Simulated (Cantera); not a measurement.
**CH3SiH3 + H2 (silicon carbide growth)**

Charge: 1 mol CH3SiH3, 80 mol H2.

Cantera equilibrium calculation (NASA polynomials, part measured and part estimated; ideal gas, pure solids and liquids). Candidate condensed phases: C, C6H6, C7H8, C8H18, Si, SiC; 87 gas species. The feed counts by its element totals alone. Mutual solubility and eutectic melting of coexisting phases are not modelled. Kinetics and transport are ignored.

Stable condensed phases:

```
T in K \ P in Pa
            100    320   1000   3200  10000  32000 100000
   1775       A      A      A      A      A      A      A
   1725       A      A      A      A      A      A      A
   1675       A      A      A      A      A      A      B
   1625       A      A      A      A      A      A      B
   1575       A      A      A      A      A      A      B
   1525       A      A      A      A      A      B      B
   1475       A      A      A      A      A      B      B
   1425       A      A      A      A      B      B      B
   1375       A      A      A      A      B      B      B
   1325       A      A      A      A      B      B      B
   1275       A      A      A      A      B      B      B
   1225       A      A      A      A      B      B      B
```

A: SiC; B: Si + SiC.
